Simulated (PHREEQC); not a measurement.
Synthetic water in mg/kgw, 25 °C, pH 6.93, pe 2.9:

| constituent | mg/kgw |
|---|---|
| Na | 1620 |
| K | 388 |
| Ca | 782 |
| Mg | 169 |
| Cl | 3470 |
| S(6) as SO4 | 1680 |
| Alkalinity as HCO3 | 2.99 |
| Fe(2) | 1.01 |
| Mn(2) | 32.6 |
| B | 1.72 |
| Ba | 2.75 |
| Br | 8.82 |

Valence states are taken as typed.

All values are PHREEQC results (ion-association model, phreeqc.dat), not measurements.

The ionic strength comes out as 0.155 mol/kgw. What activity coefficients do Br-, H2BO3-, KSO4-, MnCl+, SO4-2 get?

Br- 0.72, H2BO3- 0.76, KSO4- 0.76, MnCl+ 0.76, SO4-2 0.32.

This is a speciation only: nothing precipitates in the calculation. The solution is supersaturated, for example in Barite, so a real one may precipitate; this is no full list. Complexes and solids missing from the database can't appear.
